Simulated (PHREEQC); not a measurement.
**Spent oxide etchant: an equilibrium model**

Make-up at 53 °C: 0.08 mol HF, 0.0049 mol (NH4)2SiF6, 0.0027 mol HBF4 and 0.22 mol HCl per kg of water. Closed to the air; pH follows from the charge balance.

Model: ion-association model, phreeqc.dat, run in PHREEQC.

**Question.** Give the saturation index SI = log(IAP/K) of Chalcedony (SiO2), SiO2(a) (SiO2), Quartz (SiO2), before anything precipitates. Which could form?

**Answer.** Chalcedony -3.42; SiO2(a) -4.18; Quartz -3.07. All of them are undersaturated. (pH 0.76.)

Constants without temperature data keep their 25 °C values here. SiF6-2 is the database's only silicon fluoride. Real BF4- forms and hydrolyses slowly; the run takes it at equilibrium.
